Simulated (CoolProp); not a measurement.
Vapour-liquid equilibrium of R134a (1) + CF3OCH3 (HFE-143m) (2) at 20.1 bar; x and y are mole fractions of (1).

The numbers come from the multi-fluid Helmholtz-energy mixture model, Tillner-Roth 1994 and Akasaka 2012; pair parameters Bell 2016 in CoolProp.

| x | bubble temperature (K) | y at the bubble point | dew temperature at overall composition x (K) | liquid density (mol/L) |
|---|---|---|---|---|
| 0.05 | 347.9 | 0.056 | 348.0 | 8.846 |
| 0.125 | 347.2 | 0.138 | 347.3 | 8.927 |
| 0.2 | 346.4 | 0.219 | 346.6 | 9.007 |
| 0.275 | 345.8 | 0.297 | 345.9 | 9.088 |
| 0.35 | 345.1 | 0.374 | 345.3 | 9.169 |
| 0.425 | 344.5 | 0.450 | 344.7 | 9.250 |
| 0.5 | 343.9 | 0.524 | 344.1 | 9.332 |
| 0.575 | 343.4 | 0.597 | 343.6 | 9.415 |
| 0.65 | 342.9 | 0.670 | 343.0 | 9.498 |
| 0.725 | 342.4 | 0.741 | 342.5 | 9.583 |
| 0.8 | 341.9 | 0.813 | 342.0 | 9.668 |
| 0.875 | 341.5 | 0.883 | 341.6 | 9.754 |
| 0.95 | 341.1 | 0.953 | 341.1 | 9.841 |

No azeotrope shows between x = 0.05 and 0.95.

Pair parameters are fitted to limited data, so mixtures are less certain than the pure fluids.
